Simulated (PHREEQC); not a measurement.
0.65 g of hydrous ferric oxide (600 m²/g; 0.2 weak and 0.005 strong sites per Fe, Dzombak-Morel constants, diffuse double layer) in 1 kg of water with 0.3 mol/kgw of an inert sodium salt and 0.0035 mmol/kgw ZnSO4 and 0.0061 mmol/kgw CdCl2, at 25 °C; the pH is set by adding NaOH or the inert anion's acid. Oxygen is held at 0.21 atm. No CO2 enters from the air. No solid was allowed to form.

Computed with PHREEQC (ion-association model, wateq4f.dat).

| pH | S sorbed (%) | Zn sorbed (%) | Cd sorbed (%) | surface charge σ (C/m²) |
|---|---|---|---|---|
| 3 | 93.3 | 0.0 | 0.0 | 0.366 |
| 3.75 | 92.9 | 0.0 | 0.0 | 0.356 |
| 4.12 | 92.1 | 0.1 | 0.0 | 0.342 |
| 4.88 | 86.2 | 2.4 | 0.7 | 0.281 |
| 5.25 | 78.4 | 10.1 | 3.2 | 0.239 |
| 6 | 43.9 | 67.8 | 38.1 | 0.154 |
| 6.75 | 9.8 | 97.3 | 91.3 | 0.085 |
| 7.12 | 3.5 | 99.4 | 97.8 | 0.059 |
| 7.88 | 0.3 | 100.0 | 99.9 | 0.013 |
| 8.25 | 0.1 | 100.0 | 100.0 | -0.007 |
| 9 | 0.0 | 100.0 | 100.0 | -0.050 |

Species that the database lacks are ignored. The oxide is taken as insoluble; below pH 4 it would dissolve.
